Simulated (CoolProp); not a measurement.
A single-stage vapour-compression cycle with acetone: evaporating at 296.15 K (dew point), condensing at 365.15 K (bubble point), superheat 5 K, subcooling 8 K, compressor efficiency 0.7, no pressure losses. Each further row changes one setting.

The numbers come from the reference Helmholtz-energy equation of state, Lemmon 2006 in CoolProp. It is a short technical equation, of lower accuracy than the large ones.

| case | cooling COP | pressure ratio | discharge temperature (K) | refrigerating effect (kJ/kg) | volumetric capacity (kJ/m³) |
|---|---|---|---|---|---|
| as stated | 2.55 | 10.7 | 415.7 | 407 | 272 |
| evaporating temperature 301.15 K | [?] | 8.64 | [?] | 413 | 338 |
| condensing temperature 360.15 K | [?] | 9.34 | 408.9 | 419 | 280 |
| subcooling 13 K | [?] | 10.7 | 415.7 | 419 | 280 |
| superheat 15 K | 2.55 | 10.7 | [?] | [?] | [?] |
| compressor efficiency 0.6 | [?] | 10.7 | 430.8 | 407 | 272 |

Q: Fill in the missing entries.

A: 
- evaporating temperature 301.15 K, cooling COP: 2.84
- evaporating temperature 301.15 K, discharge temperature (K): 410.8
- condensing temperature 360.15 K, cooling COP: 2.80
- subcooling 13 K, cooling COP: 2.63
- superheat 15 K, discharge temperature (K): 426.8
- superheat 15 K, refrigerating effect (kJ/kg): 421
- superheat 15 K, volumetric capacity (kJ/m³): 271
- compressor efficiency 0.6, cooling COP: 2.19
